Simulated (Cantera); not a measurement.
What does this Cantera script print?

```python
import numpy as np
import cantera as ct

gas_names = """
    C2H6 C6H6 H2O2 CH4
""".split()
cond_names = """
    TiC(s) TiC(L) Ti2O3(a) Ti2O3(b) Ti2O3(L) TiO(a) TiO(b) TiO(L) Ti(a) Ti(b) Ti(L)
""".split()


def load(file, names, dense=False):
    # The tables refer to 1 bar. Condensed volumes are neglected.
    table = {s.name: s for s in ct.Species.list_from_file(file)}
    out = []
    for n in names:
        d = dict(table[n].input_data)
        d["thermo"] = dict(d["thermo"], **{"reference-pressure": 1e5})
        if dense:
            d["equation-of-state"] = {"model": "constant-volume", "density": "1e6 g/cm^3"}
        out.append(ct.Species.from_dict(d))
    return out


species = {s.name: s for s in load("nasa_gas.yaml", gas_names) + load("nasa_condensed.yaml", cond_names)}
# Each term lists the table entries of one substance; the one whose range holds T is used.
reactions = {
    '4 TiC + C2H6(g) + 4 Ti2O3 = C6H6(g) + 12 TiO':
        [(-4, ['TiC(s)', 'TiC(L)']), (-1, ['C2H6']), (-4, ['Ti2O3(a)', 'Ti2O3(b)', 'Ti2O3(L)']), (1, ['C6H6']), (12, ['TiO(a)', 'TiO(b)', 'TiO(L)'])],
    'C6H6(g) + 12 Ti + 9 H2O2(g) = 6 CH4(g) + 6 Ti2O3':
        [(-1, ['C6H6']), (-12, ['Ti(a)', 'Ti(b)', 'Ti(L)']), (-9, ['H2O2']), (6, ['CH4']), (6, ['Ti2O3(a)', 'Ti2O3(b)', 'Ti2O3(L)'])],
}


def pick(names, T):
    return next(species[n] for n in names if species[n].thermo.min_temp <= T <= species[n].thermo.max_temp)


results = []
for label, terms in reactions.items():
    print(label)
    print("     T/K   dH/kJ  dS/(J/K)   dG/kJ   log10 K")
    for T in [950, 1000, 1050, 1100, 1150, 1200, 1250]:
        used = [(nu, pick(names, T)) for nu, names in terms]
        dH = sum(nu * s.thermo.h(T) for nu, s in used) / 1e6
        dS = sum(nu * s.thermo.s(T) for nu, s in used) / 1e3
        dG = dH - T * dS / 1e3
        logK = -dG * 1e6 / (ct.gas_constant * T * np.log(10))
        results.append((label, T, dH, dS, dG, logK, [s.name for _, s in used]))
        print(f"{T:8g} {dH:8.1f} {dS:8.1f} {dG:8.1f} {logK:8.2f}")
```

It prints:

```
4 TiC + C2H6(g) + 4 Ti2O3 = C6H6(g) + 12 TiO
     T/K   dH/kJ  dS/(J/K)   dG/kJ   log10 K
     950    443.6     -7.9    451.1   -24.80
    1000    443.7     -7.7    451.5   -23.58
    1050    444.3     -7.2    451.9   -22.48
    1100    445.4     -6.2    452.2   -21.47
    1150    446.8     -4.9    452.5   -20.55
    1200    448.7     -3.3    452.7   -19.70
    1250    451.1     -1.4    452.8   -18.92
C6H6(g) + 12 Ti + 9 H2O2(g) = 6 CH4(g) + 6 Ti2O3
     T/K   dH/kJ  dS/(J/K)   dG/kJ   log10 K
     950  -8330.6  -1001.7  -7379.0   405.72
    1000  -8322.8   -993.6  -7329.1   382.83
    1050  -8315.6   -986.6  -7279.6   362.14
    1100  -8310.2   -981.6  -7230.5   343.34
    1150  -8307.5   -979.2  -7181.4   326.19
    1200  -8343.2  -1010.3  -7130.9   310.40
    1250  -8332.4  -1001.4  -7080.6   295.88
```

Source: NASA polynomial tables (part measured, part estimated), evaluated in Cantera. TiC, TiO: taken at fixed stoichiometry. Condensed species are held in their standard states even where they would react or evaporate.
